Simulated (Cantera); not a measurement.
A Cantera script and what it prints.

```python
import numpy as np
import cantera as ct

gas_names = [...]  # 118 gases of nasa_gas.yaml made of C, Cl, F, H
cond_names = """
    C(gr) C6H6(L) C7H8(L) C8H18(L),n-octa
""".split()


# ... load() reads the species with a 1 bar reference pressure and builds the phases ...
atoms = {
    'CCl4': {'C': 1, 'CL': 4},
    'F2': {'F': 2},
    'H2': {'H': 2},
}
top_T = {'C(gr)': 4500}  # K; cautious upper limits of use, not melting points


# ... equilibrate(T, P, feed) seeds the gas with the atoms and calls Mixture.equilibrate('TP', solver="vcs", rtol=1e-11, max_steps=5000) ...
results = []
feed = {'CCl4': 1, 'F2': 0.65, 'H2': 0.26}  # mol
T = 2873.15  # K
P = 100000  # Pa
mix = equilibrate(T, P, feed)
results.append((T, P, feed, dict(zip(mix.species_names, mix.species_moles))))
x = sorted(zip(gas.X, gas.species_names), reverse=True)
print(f"T = {T:g} K  P = {P:g} Pa  gas = {mix.phase_moles(0):.4g} mol")
print("   x: " + "  ".join(f"{s} {v:.3e}" for v, s in x if v > 1e-05))
print("   condensed (mol): " + ("  ".join(f"{mix.phase(i).name} {mix.phase_moles(i):.4g}"
      for i in range(1, mix.n_phases) if mix.phase_moles(i) > 1e-12) or "none"))
```

Result:

```
T = 2873.15 K  P = 100000 Pa  gas = 4.997 mol
   x: CL 7.697e-01  HF 9.559e-02  F 6.224e-02  CF2 4.493e-02  CL2 1.019e-02  HCL 8.382e-03  CF 5.464e-03  CLF 1.298e-03  CF3 7.976e-04  CF4 7.779e-04  C2CL2 3.107e-04  H 8.269e-05  C3 7.584e-05  CCLF3 5.599e-05  CCL2 5.041e-05  CCL 2.824e-05  C2F2 1.731e-05  C 1.437e-05
   condensed (mol): C(gr) 0.735
```

Method: chemical equilibrium by Gibbs-energy minimisation in Cantera with the NASA 1993 tables (ideal gas, pure condensed phases). The tables' values for CCl are old estimates; treat these amounts as uncertain.
